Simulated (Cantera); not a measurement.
Charge: 1 mol SiC, 0.41 mol CO2, a varied amount of N2, at 1677 °C and 13000 Pa.

Cantera equilibrium calculation (NASA polynomials, part measured and part estimated; ideal gas, pure solids and liquids). Candidate condensed phases: C, Si, SiC, SiO2, Si2N2O, Si3N4; 34 gas species. Equilibrium is a limit: real reactors are often held back by kinetics, nucleation or transport.

Question: At 140 mol N2, list the 4 most abundant gas species with their mole fractions, and the condensed phases.

Answer: N2 0.994, CO 0.00440, SiO 0.00142, Si 5.20e-5. Condensed: SiC(s).
